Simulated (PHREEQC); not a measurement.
Part of a PHREEQC output (ion-association model, wateq4f.dat) (species under 1e-09 mol/kgw left out):

```
Initial solution 1.

-----------------------------Solution composition------------------------------

	Elements           Molality       Moles

	Ag                3.500e-01   3.500e-01
	C(4)              1.274e-05   1.274e-05  Equilibrium with CO2(g)
	F                 4.704e-01   4.704e-01
	Na                4.000e-04   4.000e-04

----------------------------Description of solution----------------------------

                                       pH  =   3.616      Charge balance
                                       pe  =   4.000
                        Activity of water  =   0.988
                 Ionic strength (mol/kgw)  =   2.813e-01
                       Mass of water (kg)  =   1.000e+00
                 Total alkalinity (eq/kg)  =  -1.200e-01
                       Total CO2 (mol/kg)  =   1.274e-05
                       Temperature (°C)  =  25.00
                  Electrical balance (eq)  =   1.704e-17
 Percent error, 100*(Cat-|An|)/(Cat+|An|)  =   0.00
                               Iterations  =  13
                                  Total H  = 1.111324e+02
                                  Total O  = 5.550624e+01

----------------------------Distribution of species----------------------------

                                               Log       Log       Log    mole V
   Species          Molality    Activity  Molality  Activity     Gamma  cm³/mol

   H+              3.088e-04   2.423e-04    -3.510    -3.616    -0.105      0.00
   H2O             5.551e+01   9.882e-01     1.744    -0.005     0.000     18.07
Ag            3.500e-01
   Ag+             2.806e-01   2.062e-01    -0.552    -0.686    -0.134     (0)
   AgF             6.942e-02   7.406e-02    -1.159    -1.130     0.028     (0)
C(4)          1.274e-05
   CO2             1.270e-05   1.355e-05    -4.896    -4.868     0.028     (0)
   HCO3-           3.389e-08   2.459e-08    -7.470    -7.609    -0.139     (0)
F             4.704e-01
   F-              2.308e-01   1.568e-01    -0.637    -0.805    -0.168     (0)
   AgF             6.942e-02   7.406e-02    -1.159    -1.130     0.028     (0)
   HF              5.339e-02   5.696e-02    -1.273    -1.244     0.028     (0)
   HF2-            5.045e-02   3.426e-02    -1.297    -1.465    -0.168     (0)
   H2F2            7.926e-03   8.456e-03    -2.101    -2.073     0.028     (0)
   NaF             2.317e-05   2.472e-05    -4.635    -4.607     0.028     (0)
Na            4.000e-04
   Na+             3.768e-04   2.741e-04    -3.424    -3.562    -0.138     (0)
   NaF             2.317e-05   2.472e-05    -4.635    -4.607     0.028     (0)

------------------------------Saturation indices-------------------------------

  Phase               SI** log IAP   log K(298 K,   1 atm)

  Ag2CO3           -4.62    -15.69  -11.07  Ag2CO3
  Ag2O             -6.73      5.85   12.58  Ag2O
  AgF:4H2O         -2.06     -1.51    0.55  AgF:4H2O
  AgMetal           8.82     -4.69  -13.51  Ag
  CO2(g)           -3.40     -4.87   -1.47  CO2
  H2(g)           -15.23    -18.38   -3.15  H2
  H2O(g)           -1.52     -0.01    1.51  H2O
  Nahcolite       -10.62    -11.17   -0.55  NaHCO3
  Natron          -20.19    -21.50   -1.31  Na2CO3:10H2O
  O2(g)           -52.74    -55.63   -2.89  O2
  Thermonatrite   -21.58    -21.45    0.12  Na2CO3:H2O
  Trona           -31.83    -32.63   -0.80  NaHCO3:Na2CO3:2H2O

**For a gas, SI = log10(fugacity). Fugacity = pressure * phi / 1 atm.
  For ideal gases, phi = 1.
```

Task: What share of the Na does its main species hold, and what mean charge does dissolved Na carry?

Result: Na+ holds 94 % of the Na; over all its species the charge per Na is 0.94.

No solid was allowed to form. Rows of some solids may be left out of the saturation table. The pe isn't typed and stays at its default of 4, so the indices of metals, sulfur and redox gases mean little.
